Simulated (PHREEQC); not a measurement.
Consider water at 70 °C with 0.005 mol CaCl2, 0.012 mol Na2SO4 and 0.011 mol KCl per kg of water. Closed to the air; pH follows from the charge balance.

Computed with PHREEQC (ion-association model, phreeqc.dat).

Q: Give the saturation index SI = log(IAP/K) of Gypsum (CaSO4:2H2O), Sylvite (KCl), Halite (NaCl), before anything precipitates. Which could form?

A: Gypsum -0.52; Sylvite -4.96; Halite -5.10. All of them are undersaturated.

Away from 25 °C the constants follow the database's enthalpies or fits; those with neither stay at their 25 °C values.
